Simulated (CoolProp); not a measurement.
A simple Rankine cycle with CF3OCH3 (HFE-143m): condensing at 325.15 K, boiler at 3.07 MPa, turbine inlet 374.3 K, turbine efficiency 0.6, pump efficiency 0.6, no recuperator. Each further row changes one setting.

Computed with CoolProp (reference Helmholtz-energy equation of state, Akasaka 2012).

| case | thermal efficiency (%) | net work (kJ/kg) | heat in (kJ/kg) | turbine exit temperature (K) | volume ratio over the turbine |
|---|---|---|---|---|---|
| as stated | 4.6 | 7.71 | 167 | 331.9 | 3.29 |
| turbine inlet 394.3 K | 5.0 | 10.2 | 203 | 359.1 | 2.96 |
| condensing temperature 317.15 K | 5.5 | 9.93 | 180 | 325.4 | 4.10 |
| boiler pressure 2.15 MPa | 3.5 | 6.76 | 193 | 353.5 | 1.96 |
| turbine efficiency 0.5 | 3.5 | 5.90 | 167 | 333.3 | 3.32 |
